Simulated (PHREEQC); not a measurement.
Predominance of Ag at 25 °C: total Ag 7e-06 mol/kgw, in an inert sodium salt; pH is set by adding NaOH or an inert acid, and the ionic strength runs from 0.0010 to 0.14 mol/kgw over the map. No CO2 enters from the air. The second axis is pe, inside the stability field of water, with full redox equilibrium. The run lets Ag2O, AgMetal precipitate or redissolve, and no other solid.  Each point names the form that holds most of the Ag.

Computed with PHREEQC (ion-association model, wateq4f.dat).

Q: Which form predominates at each of these points? (1) pH 4, pe -2.5 (Eh -0.15 V); (2) pH 1, pe 3.5 (Eh 0.21 V); (3) pH 6, pe 11 (Eh 0.65 V); (4) pH 4, pe 11 (Eh 0.65 V).

A: (1) AgMetal (solid); (2) AgMetal (solid); (3) Ag+; (4) Ag+.

Phases and species missing from the database can't appear, and slow reactions may keep a real system off this map.
